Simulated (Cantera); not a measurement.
Cantera with NASA thermochemical tables; ideal gases at 1 bar, condensed phases pure. Values are per mole of reaction as written; species without (g) are pure solids or liquids, kept so even where they would boil at 1 bar.

Between 300 and 898 K, where is each reaction favourable under standard conditions?
- 2 LiOH ⇌ Li₂O + O(g) + 2 H(g)


- 2 LiOH ⇌ Li₂O + O(g) + 2 H(g): ΔG° is 954 kJ at 300 K and 755 kJ at 898 K; it stays positive (K < 1). ΔH° is 1012 kJ and ΔS° 287 J/K at 898 K.
